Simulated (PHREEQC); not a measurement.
0.087 mol of Quartz (SiO2) reacts with 1 kg of water holding 0.0026 mol KCl at 40 °C by the database's rate law, with 19 m² per mol, salt factor 1. Oxygen alone is held at its pressure in air (log pO2 = -0.68). No CO2 enters from the air. Only these solids could form: Sylvite.

The numbers come from PHREEQC with the ion-association model, phreeqc.dat.

Task: Predict dissolved Si (mol/kgw), SI of Quartz at time (s) = 1270000, 5.05e7.

Result: 
```json
[
 {"time (s)": "1270000", "dissolved Si (mol/kgw)": "2.42e-7", "SI of Quartz": "-2.85"},
 {"time (s)": "5.05e7", "dissolved Si (mol/kgw)": "9.38e-6", "SI of Quartz": "-1.26"}
]
```

At this temperature some constants are extrapolated from 25 °C, and those without enthalpy data are left unchanged.
